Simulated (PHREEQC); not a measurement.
Copper plating or etch bath (model solution)

Solution (20 °C): 0.0038 mol CuSO4, 0.22 mol H2SO4, 0.00037 mol KCl and 0.0066 mol Na2SO4 per kg of water. Closed to the air; pH follows from the charge balance.

Model: ion-association model, wateq4f.dat, run in PHREEQC.

**Question.** Give the saturation index SI = log(IAP/K) of Chalcanthite (CuSO4:5H2O), Mirabilite (Na2SO4:10H2O), before anything precipitates. Which could form?

**Answer.** Chalcanthite -2.56; Mirabilite -4.84. All of them are undersaturated. (pH 0.72.)
